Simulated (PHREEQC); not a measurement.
Part of a PHREEQC output (ion-association model, wateq4f.dat) (species under 1e-09 mol/kgw left out):

```
Initial solution 1.

-----------------------------Solution composition------------------------------

	Elements           Molality       Moles

	Fe(3)             1.940e-02   1.940e-02
	Li                1.460e-02   1.460e-02
	S(6)              4.640e-02   4.640e-02

----------------------------Description of solution----------------------------

                                       pH  =   2.157      Charge balance
                                       pe  =   4.000
                        Activity of water  =   0.999
                 Ionic strength (mol/kgw)  =   6.106e-02
                       Mass of water (kg)  =   1.000e+00
                 Total alkalinity (eq/kg)  =  -5.880e-02
                       Temperature (°C)  =  65.00
                  Electrical balance (eq)  =   2.649e-10
 Percent error, 100*(Cat-|An|)/(Cat+|An|)  =   0.00
                               Iterations  =  12
                                  Total H  = 1.110364e+02
                                  Total O  = 5.569382e+01

----------------------------Distribution of species----------------------------

                                               Log       Log       Log    mole V
   Species          Molality    Activity  Molality  Activity     Gamma  cm³/mol

   H+              8.334e-03   6.962e-03    -2.079    -2.157    -0.078      0.00
   H2O             5.551e+01   9.988e-01     1.744    -0.001     0.000     18.37
Fe(3)         1.940e-02
   FeSO4+          1.439e-02   1.152e-02    -1.842    -1.938    -0.096     (0)
   Fe(SO4)2-       2.063e-03   1.641e-03    -2.686    -2.785    -0.099     (0)
   FeOH+2          1.524e-03   6.271e-04    -2.817    -3.203    -0.386     (0)
   FeHSO4+2        6.616e-04   2.652e-04    -3.179    -3.576    -0.397     (0)
   Fe+3            4.285e-04   8.489e-05    -3.368    -4.071    -0.703     (0)
   Fe(OH)2+        1.410e-04   1.135e-04    -3.851    -3.945    -0.094     (0)
   Fe2(OH)2+4      9.543e-05   2.465e-06    -4.020    -5.608    -1.588     (0)
   Fe3(OH)4+5      6.833e-07   2.257e-09    -6.165    -8.646    -2.481     (0)
   Fe(OH)3         9.623e-09   9.759e-09    -8.017    -8.011     0.006     (0)
Li            1.460e-02
   Li+             1.424e-02   1.155e-02    -1.846    -1.937    -0.091     (0)
   LiSO4-          3.570e-04   2.859e-04    -3.447    -3.544    -0.096     (0)
S(6)          4.640e-02
   FeSO4+          1.439e-02   1.152e-02    -1.842    -1.938    -0.096     (0)
   SO4-2           1.386e-02   5.672e-03    -1.858    -2.246    -0.388     (0)
   HSO4-           1.300e-02   1.035e-02    -1.886    -1.985    -0.099     (0)
   Fe(SO4)2-       2.063e-03   1.641e-03    -2.686    -2.785    -0.099     (0)
   FeHSO4+2        6.616e-04   2.652e-04    -3.179    -3.576    -0.397     (0)
   LiSO4-          3.570e-04   2.859e-04    -3.447    -3.544    -0.096     (0)

------------------------------Saturation indices-------------------------------

  Phase               SI** log IAP   log K(338 K,   1 atm)

  Fe(OH)3(a)       -2.49      2.40    4.89  Fe(OH)3
  Goethite          4.66      2.40   -2.26  FeOOH
  H2(g)           -12.31    -15.62   -3.30  H2
  H2O(g)           -0.60     -0.00    0.60  H2O
  Hematite         11.48      4.80   -6.68  Fe2O3
  JarositeH         4.25     -5.92  -10.17  (H3O)Fe3(SO4)2(OH)6
  Maghemite        -1.59      4.80    6.39  Fe2O3
  O2(g)           -46.69    -49.76   -3.08  O2

**For a gas, SI = log10(fugacity). Fugacity = pressure * phi / 1 atm.
  For ideal gases, phi = 1.
```

Task: What share of the Li does its main species hold, and what mean charge does dissolved Li carry?

Result: Li+ holds 98 % of the Li; over all its species the charge per Li is 0.95.

This is a speciation only: nothing precipitates in the calculation. Examples of supersaturated solids here: Hematite (slow to form), Goethite (slow to form). Others may be too. Away from 25 °C the constants follow the database's enthalpies or fits; those with neither stay at their 25 °C values. Rows of some solids may be left out of the saturation table. The pe isn't typed and stays at its default of 4, so the indices of metals, sulfur and redox gases mean little. Solids whose constants lack an enthalpy keep their 25 °C log K in the table.
